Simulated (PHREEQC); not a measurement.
0.5 mol of Cd(OH)2 (Cd(OH)2) is brought to equilibrium with 1 kg of water holding 0.006 mol KCl, with rising amounts of MgCl2, at 25 °C. Oxygen is held at 0.21 atm. The system is closed to CO2. Solids allowed: Cd(OH)2, Brucite, CdOHCl. Others were left out.

All values are PHREEQC results (ion-association model, wateq4f.dat), not measurements.

```
MgCl2 added (mol)    pH  dissolved Cd (mol/kgw)  CdOHCl (mol)  Brucite (mol)  Mg+2 (mol/kgw)
-----------------  ----  ----------------------  ------------  -------------  --------------
0                  9.43                 1.74e-5             0              0               0
0.0208             9.40                 8.13e-5             0              0          0.0207
0.0417             9.32                0.000189             0        6.99e-5          0.0415
0.0833             9.21                0.000554      0.000427       0.000589          0.0825
0.104              9.21                0.000554        0.0418         0.0213          0.0825
0.125              9.21                0.000554        0.0838         0.0423          0.0825
0.146              9.21                0.000554         0.126         0.0633          0.0825
0.167              9.21                0.000554         0.168         0.0843          0.0825
0.208              9.21                0.000554         0.250          0.125          0.0825
0.229              9.21                0.000554         0.292          0.146          0.0825
0.25               9.21                0.000554         0.334          0.167          0.0825
```

Brucite from MgCl2 added = 0.0417 mol (pH 9.32); CdOHCl from MgCl2 added = 0.0833 mol (pH 9.21).

Species that the database lacks are ignored.
